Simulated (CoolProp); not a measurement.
A single-stage vapour-compression cycle with CF3OCH3 (HFE-143m): evaporating at 250.15 K (dew point), condensing at 308.15 K (bubble point), superheat 10 K, subcooling 0 K, compressor efficiency 0.75, no pressure losses. Each further row changes one setting.

Computed with CoolProp (reference Helmholtz-energy equation of state, Akasaka 2012).

```json
[
 {"case": "as stated", "cooling COP": "2.41", "pressure ratio": "7.33", "discharge temperature (K)": "334.7", "refrigerating effect (kJ/kg)": "140", "volumetric capacity (kJ/m³)": "705"},
 {"case": "evaporating temperature 255.15 K", "cooling COP": "2.76", "pressure ratio": "5.93", "discharge temperature (K)": "332.4", "refrigerating effect (kJ/kg)": "144", "volumetric capacity (kJ/m³)": "884"},
 {"case": "condensing temperature 303.15 K", "cooling COP": "2.74", "pressure ratio": "6.38", "discharge temperature (K)": "329.1", "refrigerating effect (kJ/kg)": "148", "volumetric capacity (kJ/m³)": "743"},
 {"case": "subcooling 5 K", "cooling COP": "2.54", "pressure ratio": "7.33", "discharge temperature (K)": "334.7", "refrigerating effect (kJ/kg)": "148", "volumetric capacity (kJ/m³)": "743"},
 {"case": "superheat 20 K", "cooling COP": "2.45", "pressure ratio": "7.33", "discharge temperature (K)": "345.3", "refrigerating effect (kJ/kg)": "149", "volumetric capacity (kJ/m³)": "718"},
 {"case": "compressor efficiency 0.65", "cooling COP": "2.09", "pressure ratio": "7.33", "discharge temperature (K)": "342.8", "refrigerating effect (kJ/kg)": "140", "volumetric capacity (kJ/m³)": "705"}
]
```
